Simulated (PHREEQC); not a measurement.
0.011 g of hydrous ferric oxide (600 m²/g; 0.2 weak and 0.005 strong sites per Fe, Dzombak-Morel constants, diffuse double layer) in 1 kg of water with 0.1 mol/kgw of an inert sodium salt and 1.7e-06 mol/kgw H3BO3 and 7.3e-06 mol/kgw CdCl2, at 25 °C; the pH is set by adding NaOH or the inert anion's acid. Oxygen alone is held at its pressure in air (log pO2 = -0.68). No CO2 enters from the air. Precipitation was switched off in this run.

All values are PHREEQC results (ion-association model, wateq4f.dat), not measurements.

Q: Predict Cd sorbed (%), surface charge σ (C/m²) at pH = 5.33, 6.

A: 
| pH | Cd sorbed (%) | surface charge σ (C/m²) |
|---|---|---|
| 5.33 | 0.1 | 0.177 |
| 6 | 1.0 | 0.112 |

Along this series the solution becomes supersaturated in solids that the run did not let form, among them Cd(OH)2. Species that the database lacks are ignored.
